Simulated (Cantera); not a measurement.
Feed: 1 mol CCl4, 0.57 mol H2, at 2448 K and 3400 Pa.

Method: chemical equilibrium by Gibbs-energy minimisation in Cantera with the NASA 1993 tables (ideal gas, pure condensed phases). Candidate condensed phases: C, C6H6, C7H8, C8H18; 91 gas species. Rates play no part.

Base state: Cl 0.715, HCl 0.279, H 0.00323, Cl2 0.00193, H2 0.000898, C2HCl 2.54e-5, C2Cl2 1.29e-5 (mole fractions); condensed: C(graphite).

Problem. What changes in the equilibrium state with this change: temperature from 2448 K to 3573 K?

Solution. 
| species | before | after |
|---|---|---|
| Cl | 0.715 | 0.706 |
| H | 0.00323 | 0.185 |
| C | 2.36e-6 | 0.0413 |
| HCl | 0.279 | 0.0139 |
| C2 | 5.83e-7 | 0.0140 |
| C3 | 6.39e-6 | 0.0354 |
| C4 | 3.21e-9 | 0.000138 |
| C5 | 1.51e-8 | 0.000229 |
| C(graphite), mol | 1.000 | 0 |
The tables' values for CCl are old estimates; treat these amounts as uncertain.
